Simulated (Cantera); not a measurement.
Cantera run, input and output.

```python
import numpy as np
import cantera as ct

gas = ct.Solution("gri30.yaml")
gas.TPX = 375, 101325, {'C3H8': 1, 'O2': 3.33, 'N2': 22.7, 'H2': 0.14}
inlet = ct.Reservoir(gas, clone=True)
gas.equilibrate("HP")  # start burning
reactor = ct.IdealGasConstPressureReactor(gas, energy="on", clone=False)
exhaust = ct.Reservoir(gas, clone=True)
tau = [0.15, 0.074, 0.038, 0.02, 0.01, 0.0051, 0.0026, 0.0013, 0.00069, 0.00035, 0.00018, 9.2e-05][0]
for a, b in ((inlet, reactor), (reactor, exhaust)):
    ct.MassFlowController(a, b, mdot=lambda t: reactor.mass / tau)
net = ct.ReactorNet([reactor])
show = ['C3H8', 'O2', 'C2H', 'CO2', 'CH2CO', 'H2O2']

rows = []
print(f"{'tau/s':>10s}{'T/K':>9s}" + "".join(f"{s:>11s}" for s in show))
for tau in [0.15, 0.074, 0.038, 0.02, 0.01, 0.0051, 0.0026, 0.0013, 0.00069, 0.00035, 0.00018, 9.2e-05]:
    net.initial_time = 0.0
    net.advance(30 * tau)
    before = gas.X
    net.advance(40 * tau)
    drift = np.max(np.abs(gas.X - before) / (gas.X + 1e-9))
    rows.append([gas.T, *gas[show].X, drift])
    print(f"{tau:10.3e}{gas.T:9.1f}" + "".join(f"{x:11.3e}" for x in gas[show].X))
```

It prints:

```
     tau/s      T/K       C3H8         O2        C2H        CO2      CH2CO       H2O2
 1.500e-01   1532.7  1.559e-05  1.552e-03  1.999e-08  3.915e-02  6.650e-05  8.339e-09
 7.400e-02   1521.7  2.779e-05  2.354e-03  2.393e-08  3.736e-02  8.578e-05  1.448e-08
 3.800e-02   1505.5  4.900e-05  3.567e-03  2.576e-08  3.492e-02  1.107e-04  2.530e-08
 2.000e-02   1479.2  9.031e-05  5.603e-03  2.326e-08  3.145e-02  1.530e-04  4.807e-08
 1.000e-02   1399.7  2.687e-04  1.224e-02  8.408e-09  2.378e-02  3.329e-04  2.053e-07
 5.100e-03    375.0  3.681e-02  1.226e-01  3.834e-48 -1.115e-16 -3.533e-18 -1.083e-19
 2.600e-03    375.0  3.681e-02  1.226e-01  6.205e-59 -1.876e-19 -5.942e-21 -1.822e-22
 1.300e-03    375.0  3.681e-02  1.226e-01  2.077e-60 -1.185e-20 -3.754e-22 -1.151e-23
 6.900e-04    375.0  3.681e-02  1.226e-01  9.070e-61 -7.484e-22 -2.371e-23 -7.268e-25
 3.500e-04    375.0  3.681e-02  1.226e-01 -7.697e-62 -4.727e-23 -1.498e-24 -4.591e-26
 1.800e-04    375.0  3.681e-02  1.226e-01  5.209e-67 -2.986e-24 -9.460e-26 -2.900e-27
 9.200e-05    375.0  3.681e-02  1.226e-01  1.678e-69 -1.886e-25 -5.976e-27 -1.832e-28
```

Cantera simulation using GRI-Mech 3.0 (53 species, 325 reactions); the numbers are that mechanism's predictions, not measurements. GRI-Mech 3.0 was tuned for natural gas; its chemistry of propane as a main component is partial and can be far from experiment.
